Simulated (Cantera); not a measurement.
## Ignition delay

Mixture: C2H4 : O2 : N2 = 1 : 3.23 : 12.1 (molar parts), equivalence ratio 0.93, at 3750 Torr, adiabatic and at constant pressure. Ignition delay is the time to a rise of 400 K.

Computed with Cantera and GRI-Mech 3.0 (53 species, 325 reactions). GRI-Mech 3.0 was tuned for natural gas; its chemistry of ethylene as a main component is partial and can be far from experiment.

```csv
T0 (K),delay (ms)
1025,75.9
1125,5.76
1225,0.398
1325,0.0469
1425,0.0145
1525,0.00759
1625,0.00483
1725,0.00339
1825,0.00252
1925,0.00195
```

```
Property                                                Value
--------------------------------------------------  ---------
apparent activation energy between 1725 and 1925 K  76 kJ/mol
```
